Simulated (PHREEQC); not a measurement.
PHREEQC input (ion-association model, phreeqc.dat):

```
SOLUTION 1
  temp 35
  units mol/kgw
  pH 7 charge
  N(5) 0.108
  Cu(2) 0.054
  Cl 0.22
  K 0.22
END
```

Output (species under 1e-08 mol/kgw left out):

```
Initial solution 1.

-----------------------------Solution composition------------------------------

	Elements           Molality       Moles

	Cl                2.200e-01   2.200e-01
	Cu(2)             5.400e-02   5.400e-02
	K                 2.200e-01   2.200e-01
	N(5)              1.080e-01   1.080e-01

----------------------------Description of solution----------------------------

                                       pH  =   4.349      Charge balance
                                       pe  =   4.000
    Specific Conductance (µS/cm,  35°C)  = 39561
                        Density (g/cm³)  =   1.01203
                               Volume (L)  =   1.01433
                        Activity of water  =   0.990
                 Ionic strength (mol/kgw)  =   3.595e-01
                       Mass of water (kg)  =   1.000e+00
                 Total alkalinity (eq/kg)  =   4.909e-14
                       Temperature (°C)  =  35.00
                  Electrical balance (eq)  =   6.670e-11
 Percent error, 100*(Cat-|An|)/(Cat+|An|)  =   0.00
                               Iterations  =   8
                                  Total H  = 1.110125e+02
                                  Total O  = 5.583027e+01

----------------------------Distribution of species----------------------------

                                               Log       Log       Log    mole V
   Species          Molality    Activity  Molality  Activity     Gamma  cm³/mol

   H+              5.792e-05   4.476e-05    -4.237    -4.349    -0.112      0.00
   H2O             5.551e+01   9.900e-01     1.744    -0.004     0.000     18.12
Cl            2.200e-01
   Cl-             2.085e-01   1.393e-01    -0.681    -0.856    -0.175     18.82
   CuCl+           1.042e-02   6.982e-03    -1.982    -2.156    -0.174     -0.76
   CuCl2           5.340e-04   5.801e-04    -3.272    -3.236     0.036     41.14
   CuCl3-          5.079e-07   3.404e-07    -6.294    -6.468    -0.174     (0)
Cu(2)         5.400e-02
   Cu+2            4.299e-02   1.159e-02    -1.367    -1.936    -0.569    -25.61
   CuCl+           1.042e-02   6.982e-03    -1.982    -2.156    -0.174     -0.76
   CuCl2           5.340e-04   5.801e-04    -3.272    -3.236     0.036     41.14
   Cu2(OH)2+2      2.694e-05   7.515e-06    -4.570    -5.124    -0.554     (0)
   CuOH+           3.825e-06   2.563e-06    -5.417    -5.591    -0.174     (0)
   CuCl3-          5.079e-07   3.404e-07    -6.294    -6.468    -0.174     (0)
   Cu(OH)2         1.090e-07   1.184e-07    -6.962    -6.926     0.036     (0)
K             2.200e-01
   K+              2.200e-01   1.458e-01    -0.658    -0.836    -0.179      9.75
N(5)          1.080e-01
   NO3-            1.080e-01   6.888e-02    -0.967    -1.162    -0.195     30.88

------------------------------Saturation indices-------------------------------

  Phase               SI** log IAP   log K(308 K,   1 atm)

  H2(g)           -16.77    -19.89   -3.12  H2
  H2O(g)           -1.26     -0.00    1.26  H2O
  O2(g)           -46.53    -49.49   -2.96  O2
  Sylvite          -2.64     -1.69    0.95  KCl

**For a gas, SI = log10(fugacity). Fugacity = pressure * phi / 1 atm.
  For ideal gases, phi = 1.
```

No solid was allowed to form. Rows of some solids may be left out of the saturation table. The pe isn't typed and stays at its default of 4, so the indices of metals, sulfur and redox gases mean little. Solids whose constants lack an enthalpy keep their 25 °C log K in the table.
